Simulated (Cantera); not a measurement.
A perfectly stirred reactor is fed with C₂H₄ : O₂ : N₂ = 0.03 : 0.0042 : 1 (molar parts), at 5.30 bar; it is held at 1425 K, and followed from long to short residence time.

Computed with Cantera and GRI-Mech 3.0 (53 species, 325 reactions). GRI-Mech 3.0 was tuned for natural gas; its chemistry of ethylene as a main component is partial and can be far from experiment. GRI-Mech 3.0 stops at C3 and has no aromatics, soot or wall deposition, so with more carbon than oxygen in the feed, carbon stays in small species such as C2H2 where larger ones or solid carbon would form.

x: mole fraction; the columns are a selection and need not sum to one.

```csv
τ (s),x C₂H₄,x O₂,x HO₂,x C₂H₂,x H₂,x NO,x O
12,0.00160,7.83e-6,1.38e-9,0.0212,0.0220,2.02e-11,9.86e-12
3.9,0.00173,1.87e-5,4.07e-9,0.0214,0.0222,6.32e-11,2.98e-11
1.3,___,___,___,0.0215,0.0225,1.73e-10,8.80e-11
0.41,0.00232,7.33e-5,2.97e-8,0.0213,0.0226,4.29e-10,2.73e-10
0.13,0.00296,0.000132,7.39e-8,0.0208,0.0223,9.19e-10,8.35e-10
0.044,0.00404,0.000221,1.62e-7,0.0199,0.0214,1.70e-9,2.38e-9
0.014,___,___,___,___,0.0198,___,___
0.0046,0.00904,0.000547,6.92e-7,0.0153,0.0172,5.19e-9,2.10e-8
0.0015,0.0132,0.000812,1.35e-6,0.0116,0.0136,9.00e-9,6.19e-8
```

**Question.** What belongs in the gaps?

**Answer.** 
- 1.3, x C₂H₄: 0.00195
- 1.3, x O₂: 3.82e-5
- 1.3, x HO₂: 1.11e-8
- 0.014, x C₂H₄: 0.00600
- 0.014, x O₂: 0.000359
- 0.014, x HO₂: 3.47e-7
- 0.014, x C₂H₂: 0.0181
- 0.014, x NO: 3.03e-9
- 0.014, x O: 7.17e-9
